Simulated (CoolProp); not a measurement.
A single-stage vapour-compression cycle with the fluid: evaporating at 209.15 K (dew point), condensing at 277.15 K (bubble point), superheat 0 K, subcooling 8 K, compressor efficiency 0.7, no pressure losses. The same conditions are run with several fluids, on thermodynamics alone (safety and materials aside).

Model: reference Helmholtz-energy equation of state of each fluid (R125: Lemmon 2005; CH3F (R41): Lemmon 2006; R152A: Outcalt 1996; CHF3 (R23): Penoncello 2003; C3F8 (R218): Lemmon 2006; CH2F2 (R32): Tillner-Roth 1997), in CoolProp.

Rank R125, CH3F (R41), R152A, CHF3 (R23), C3F8 (R218), CH2F2 (R32) by cooling COP, highest first.

R152A (1.74), CH2F2 (R32) (1.64), R125 (1.59), CH3F (R41) (1.56), CHF3 (R23) (1.47), C3F8 (R218) (1.39)

| fluid | pressure ratio | discharge temperature (K) | refrigerating effect (kJ/kg) | volumetric capacity (kJ/m³) |
|---|---|---|---|---|
| R125 | 17.6 | 308.9 | 103 | 316 |
| CH3F (R41) | 10.8 | 405.6 | 331 | 1460 |
| R152A | 26.3 | 366.5 | 266 | 118 |
| CHF3 (R23) | 10.7 | 357.2 | 138 | 1570 |
| C3F8 (R218) | 19.3 | 277.1 | 55.3 | 149 |
| CH2F2 (R32) | 17.8 | 424.5 | 297 | 472 |

The compression ends wet for: C3F8 (R218).
